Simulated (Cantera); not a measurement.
Input: 1 mol CH₃OH, 0.12 mol NH₃, at 2725 °C and 0.0133 bar.

Equilibrium computed with Cantera from the NASA thermochemical tables; the gas is ideal and each condensed phase is pure. The numbers say what is thermodynamically allowed, not how fast it happens.

| species | before | after |
|---|---|---|
| H | 0.584 | 0.757 |
| CO | 0.219 | 0.192 |
| H₂ | 0.184 | 0.0395 |
| N₂ | 0.0131 | 0.0115 |
| HCN | 1.02e-5 | 1.99e-6 |
| C | 3.89e-6 | 1.37e-5 |
| N | 1.36e-5 | 3.58e-5 |
| O | 9.28e-6 | 1.81e-5 |
Gas species are given as mole fractions.

Question: Which change was made?
(A) pressure from 0.0133 bar to 0.00170 bar
(B) NH₃ from 0.12 to 1.3 mol
(C) NH₃ from 0.12 to 0.44 mol
(D) NH₃ from 0.12 to 0.034 mol

Answer: A, pressure from 0.0133 bar to 0.00170 bar
